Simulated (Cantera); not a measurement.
# Dilute partial oxidation

An isothermal, constant-pressure homogeneous reactor starts with 0.388 % C2H6, 0.229 % O2, 99.4 % N2, equivalence ratio 5.9, at 1348 K and 13.8 atm.

Cantera simulation using GRI-Mech 3.0 (53 species, 325 reactions); the numbers are that mechanism's predictions, not measurements. GRI-Mech 3.0 stops at C3 and has no aromatics, soot or wall deposition, so with more carbon than oxygen in the feed, carbon stays in small species such as C2H2 where larger ones or solid carbon would form. The pressure lies above the range GRI-Mech 3.0 was tuned for (to about 10 atm).

```
t (s)       x C2H6      x O2      x NO      x OH    x C2H4     x CO2
--------  --------  --------  --------  --------  --------  --------
2.00e-6    0.00388   0.00229    <1e-12  2.94e-10   2.00e-8    <1e-12
5.80e-6    0.00387   0.00229    <1e-12   1.95e-9   3.49e-7  2.77e-11
1.68e-5    0.00386   0.00229    <1e-12   1.56e-8   6.54e-6   1.18e-9
4.89e-5    0.00376   0.00227  3.03e-12   1.08e-7   9.88e-5   3.55e-8
0.000142   0.00316   0.00221  5.95e-11   2.18e-7  0.000637   3.62e-7
0.000411   0.00151   0.00188  5.66e-10   3.73e-7   0.00193   3.29e-6
0.00119   0.000141  0.000850   4.56e-9   1.81e-7   0.00196   3.23e-5
0.00346    2.36e-5  0.000308   4.61e-9   2.56e-8   0.00121   6.31e-5
0.0101     8.21e-6  0.000114   3.34e-9   5.13e-9  0.000738   8.13e-5
0.0292     3.02e-6   3.91e-5   2.45e-9   1.44e-9  0.000448   9.27e-5
0.0846     1.05e-6   1.13e-5   1.80e-9  5.33e-10  0.000296   1.00e-4
0.246      4.86e-7   2.01e-6   1.18e-9  2.91e-10  0.000233  0.000106
0.713      3.98e-7   5.21e-8  4.97e-10  2.48e-10  0.000219  0.000115
2.07       4.02e-7  2.03e-12  4.55e-11  2.42e-10  0.000218  0.000138
6.00       4.18e-7    <1e-12  1.44e-12  2.32e-10  0.000214  0.000191
```
x: mole fraction; the columns are a selection and need not sum to one.

Equilibrium at this temperature and pressure: C2H6 3.19e-8, O2 <1e-12, NO <1e-12, OH <1e-12, C2H4 7.81e-6, CO2 1.43e-8 (gas phase only).
